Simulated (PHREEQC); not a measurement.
PHREEQC input (ion-association model, phreeqc.dat):

```
SOLUTION 1
  temp 80
  units mmol/kgw
  pH 7 charge
  S(6) 21
  Mn(2) 21
  Cl 64.29
  Zn 32
  Na 0.29
END
```

Output (species under 1e-12 mol/kgw left out):

```
Initial solution 1.

-----------------------------Solution composition------------------------------

	Elements           Molality       Moles

	Cl                6.429e-02   6.429e-02
	Mn(2)             2.100e-02   2.100e-02
	Na                2.900e-04   2.900e-04
	S(6)              2.100e-02   2.100e-02
	Zn                3.200e-02   3.200e-02

----------------------------Description of solution----------------------------

                                       pH  =   4.972      Charge balance
                                       pe  =   4.000
    Specific Conductance (µS/cm,  80°C)  = 16704
                        Density (g/cm³)  =   0.97852
                               Volume (L)  =   1.02967
                        Activity of water  =   0.998
                 Ionic strength (mol/kgw)  =   1.164e-01
                       Mass of water (kg)  =   1.000e+00
                 Total alkalinity (eq/kg)  =  -6.195e-19
                       Temperature (°C)  =  80.00
                  Electrical balance (eq)  =  -1.386e-15
 Percent error, 100*(Cat-|An|)/(Cat+|An|)  =  -0.00
                               Iterations  =  11
                                  Total H  = 1.110125e+02
                                  Total O  = 5.559025e+01

----------------------------Distribution of species----------------------------

                                               Log       Log       Log    mole V
   Species          Molality    Activity  Molality  Activity     Gamma  cm³/mol

   H+              1.330e-05   1.067e-05    -4.876    -4.972    -0.096      0.00
   OH-             3.319e-08   2.411e-08    -7.479    -7.618    -0.139     -4.03
   H2O             5.551e+01   9.980e-01     1.744    -0.001     0.000     18.54
Cl            6.429e-02
   Cl-             5.563e-02   4.074e-02    -1.255    -1.390    -0.135     17.83
   ZnCl+           6.969e-03   5.127e-03    -2.157    -2.290    -0.133     15.77
   MnCl+           1.076e-03   8.095e-04    -2.968    -3.092    -0.124      1.08
   ZnCl2           2.566e-04   2.635e-04    -3.591    -3.579     0.012     41.85
   ZnCl3-          2.163e-05   1.592e-05    -4.665    -4.798    -0.133     18.37
   MnCl2           1.401e-05   1.439e-05    -4.853    -4.842     0.012     48.14
   ZnCl4-2         1.465e-06   4.695e-07    -5.834    -6.328    -0.494    149.48
   ZnOHCl          7.411e-07   7.613e-07    -6.130    -6.118     0.012     (0)
   MnCl3-          2.146e-07   1.615e-07    -6.668    -6.792    -0.124     40.98
Mn(2)         2.100e-02
   Mn+2            1.409e-02   4.878e-03    -1.851    -2.312    -0.461    -18.73
   MnSO4           5.822e-03   5.981e-03    -2.235    -2.223     0.012      8.93
   MnCl+           1.076e-03   8.095e-04    -2.968    -3.092    -0.124      1.08
   MnCl2           1.401e-05   1.439e-05    -4.853    -4.842     0.012     48.14
   MnOH+           6.865e-07   5.165e-07    -6.163    -6.287    -0.124     (0)
   MnCl3-          2.146e-07   1.615e-07    -6.668    -6.792    -0.124     40.98
Na            2.900e-04
   Na+             2.846e-04   2.144e-04    -3.546    -3.669    -0.123      0.48
   NaSO4-          5.407e-06   4.101e-06    -5.267    -5.387    -0.120     12.40
S(6)          2.100e-02
   SO4-2           8.969e-03   2.843e-03    -2.047    -2.546    -0.499     16.95
   MnSO4           5.822e-03   5.981e-03    -2.235    -2.223     0.012      8.93
   ZnSO4           5.598e-03   5.750e-03    -2.252    -2.240     0.012     16.79
   Zn(SO4)2-2      2.948e-04   9.294e-05    -3.530    -4.032    -0.501     14.17
   HSO4-           1.613e-05   1.209e-05    -4.792    -4.918    -0.125     41.74
   NaSO4-          5.407e-06   4.101e-06    -5.267    -5.387    -0.120     12.40
Zn            3.200e-02
   Zn+2            1.883e-02   6.034e-03    -1.725    -2.219    -0.494    -27.45
   ZnCl+           6.969e-03   5.127e-03    -2.157    -2.290    -0.133     15.77
   ZnSO4           5.598e-03   5.750e-03    -2.252    -2.240     0.012     16.79
   Zn(SO4)2-2      2.948e-04   9.294e-05    -3.530    -4.032    -0.501     14.17
   ZnCl2           2.566e-04   2.635e-04    -3.591    -3.579     0.012     41.85
   ZnOH+           2.796e-05   2.095e-05    -4.553    -4.679    -0.125     (0)
   ZnCl3-          2.163e-05   1.592e-05    -4.665    -4.798    -0.133     18.37
   ZnCl4-2         1.465e-06   4.695e-07    -5.834    -6.328    -0.494    149.48
   ZnOHCl          7.411e-07   7.613e-07    -6.130    -6.118     0.012     (0)
   Zn(OH)2         6.470e-10   6.646e-10    -9.189    -9.177     0.012     (0)

------------------------------Saturation indices-------------------------------

  Phase               SI** log IAP   log K(353 K,   1 atm)

  H2(g)           -18.17    -21.29   -3.13  H2
  H2O(g)           -0.33     -0.00    0.33  H2O
  Halite           -6.67     -5.06    1.61  NaCl
  Hausmannite      -8.71     40.84   49.54  Mn3O4
  Manganite        -8.74     16.60   25.34  MnOOH
  O2(g)           -31.70    -34.81   -3.11  O2
  Pyrochroite      -7.57      7.63   15.20  Mn(OH)2
  Pyrolusite       -8.37     25.57   33.95  MnO2:H2O
  Zn(OH)2(e)       -3.78      7.72   11.50  Zn(OH)2

**For a gas, SI = log10(fugacity). Fugacity = pressure * phi / 1 atm.
  For ideal gases, phi = 1.
```

No solid was allowed to form. Constants without temperature data keep their 25 °C values here. Rows of some solids may be left out of the saturation table. The pe isn't typed and stays at its default of 4, so the indices of metals, sulfur and redox gases mean little. The printed conductance leaves out ions that have no diffusion coefficient in the database. Solids whose constants lack an enthalpy keep their 25 °C log K in the table.
